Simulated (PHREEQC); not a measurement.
Part of a PHREEQC output (ion-association model, wateq4f.dat) (species under 1e-09 mol/kgw left out):

```
Initial solution 1.

-----------------------------Solution composition------------------------------

	Elements           Molality       Moles

	Cl                8.000e-03   8.000e-03
	K                 4.900e-03   4.900e-03
	N(-3)             2.400e-04   2.400e-04
	Na                8.000e-03   8.000e-03
	P                 4.900e-03   4.900e-03

----------------------------Description of solution----------------------------

                                       pH  =   5.768      Charge balance
                                       pe  =   4.000
                        Activity of water  =   1.000
                 Ionic strength (mol/kgw)  =   1.338e-02
                       Mass of water (kg)  =   1.000e+00
                 Total alkalinity (eq/kg)  =   2.400e-04
                       Temperature (°C)  =  25.00
                  Electrical balance (eq)  =  -6.135e-15
 Percent error, 100*(Cat-|An|)/(Cat+|An|)  =  -0.00
                               Iterations  =   8
                                  Total H  = 1.110230e+02
                                  Total O  = 5.552582e+01

----------------------------Distribution of species----------------------------

                                               Log       Log       Log    mole V
   Species          Molality    Activity  Molality  Activity     Gamma  cm³/mol

   H+              1.887e-06   1.706e-06    -5.724    -5.768    -0.044      0.00
   OH-             6.614e-09   5.867e-09    -8.180    -8.232    -0.052     (0)
   H2O             5.551e+01   9.996e-01     1.744    -0.000     0.000     18.07
Cl            8.000e-03
   Cl-             8.000e-03   7.099e-03    -2.097    -2.149    -0.052     (0)
K             4.900e-03
   K+              4.899e-03   4.347e-03    -2.310    -2.362    -0.052     (0)
   KHPO4-          1.437e-06   1.284e-06    -5.843    -5.892    -0.049     (0)
N(-3)         2.400e-04
   NH4+            2.399e-04   2.134e-04    -3.620    -3.671    -0.051     (0)
   NH3             7.131e-08   7.131e-08    -7.147    -7.147     0.000     (0)
Na            8.000e-03
   Na+             7.998e-03   7.125e-03    -2.097    -2.147    -0.050     (0)
   NaHPO4-         2.355e-06   2.104e-06    -5.628    -5.677    -0.049     (0)
P             4.900e-03
   H2PO4-          4.656e-03   4.160e-03    -2.332    -2.381    -0.049     (0)
   HPO4-2          2.391e-04   1.514e-04    -3.621    -3.820    -0.198     (0)
   NaHPO4-         2.355e-06   2.104e-06    -5.628    -5.677    -0.049     (0)
   KHPO4-          1.437e-06   1.284e-06    -5.843    -5.892    -0.049     (0)
   H3PO4           1.041e-06   1.045e-06    -5.982    -5.981     0.001     (0)

------------------------------Saturation indices-------------------------------

  Phase               SI** log IAP   log K(298 K,   1 atm)

  H2(g)           -19.54    -22.69   -3.15  H2
  H2O(g)           -1.51     -0.00    1.51  H2O
  Halite           -5.88     -4.30    1.58  NaCl
  NH3(g)           -8.92     -7.15    1.77  NH3
  O2(g)           -44.12    -47.01   -2.89  O2

**For a gas, SI = log10(fugacity). Fugacity = pressure * phi / 1 atm.
  For ideal gases, phi = 1.
```

Problem. What share of the P does its main species hold, and what mean charge does dissolved P carry?

Solution. H2PO4- holds 95 % of the P; over all its species the charge per P is -1.05.

No solid was allowed to form. H3PO4, which wateq4f.dat lacks, is added to it with the constant of phreeqc.dat. Rows of some solids may be left out of the saturation table. The pe isn't typed and stays at its default of 4, so the indices of metals, sulfur and redox gases mean little.
